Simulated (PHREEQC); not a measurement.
A solution holds 0.096 mol SrCl2 and 0.013 mol Na2SO4 per kg of water, at 25 °C. Closed to the air; pH follows from the charge balance.

All values are PHREEQC results (ion-association model, phreeqc.dat), not measurements.

This is a speciation only: nothing precipitates in the calculation.

**Question.** Order these S species by the share of S that they hold, largest first: SrSO4, NaSO4-, SO4-2.

**Answer.** SrSO4 (53 %), SO4-2 (45 %), NaSO4- (1.5 %)

The ionic strength is 0.299 mol/kgw. Saturation is exceeded, for instance for Celestite; the values hold only as long as no solid forms. Species that the database lacks are ignored.
